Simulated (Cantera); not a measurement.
Gas mixture: NH3 : CH3OH = 0.79 : 0.57 (molar parts), at 7.20 bar, frozen composition.

Cantera's kinetic-theory transport with the Lennard-Jones parameters of GRI-Mech 3.0, ideal gas; thermal conductivity in the multicomponent form. Polar gases are described roughly by these parameters. The composition is frozen, though it would react at the higher temperatures.

One state of this run: ρ (kg/m³) = 2.24; cp (J/kg/K) = 2863; μ (µPa s) = 29.8; λ (mW/m/K) = 118; Pr = 0.722; D (cm²/s) CH4 = 0.207; D (cm²/s) NO = 0.191; D (cm²/s) OH = 0.296. D: mixture-averaged diffusion coefficient of that species in the mixture.

### Question
Which value of T (K) does it belong to?
A) 500
B) 900
C) 800
D) 600

### Answer
B, 900
